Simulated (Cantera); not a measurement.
Cantera with NASA thermochemical tables; ideal gases at 1 bar, condensed phases pure. Values are per mole of reaction as written; species without (g) are pure solids or liquids, kept so even where they would boil at 1 bar. NbO: taken at fixed stoichiometry.

H2O2(g) + 2 NbO ⇌ 2 H(g) + 2 NbO2(g), with ΔH° = 1011.6 kJ and ΔS° = 448.7 J/K at 300 K.

How far is the shortcut ΔG° ≈ ΔH°(300 K) − T·ΔS°(300 K) from the full temperature-dependent value at 698, 798, 898, 998, 1098, 1198, 1298, 1398, 1498, 1598 K?


| T (K) | shortcut (kJ) | full (kJ) | difference (kJ) | difference in log10 K |
|---|---|---|---|---|
| 698 | 698.4 | 698.0 | 0.4 | -0.03 |
| 798 | 653.6 | 653.1 | 0.4 | -0.03 |
| 898 | 608.7 | 608.3 | 0.4 | -0.02 |
| 998 | 563.8 | 563.6 | 0.2 | -0.01 |
| 1098 | 519.0 | 519.0 | 0.0 | 0.00 |
| 1198 | 474.1 | 474.5 | -0.4 | 0.02 |
| 1298 | 429.2 | 430.2 | -1.0 | 0.04 |
| 1398 | 384.4 | 386.1 | -1.7 | 0.06 |
| 1498 | 339.5 | 342.1 | -2.6 | 0.09 |
| 1598 | 294.6 | 298.3 | -3.7 | 0.12 |
The shortcut ignores the heat-capacity change of the reaction.
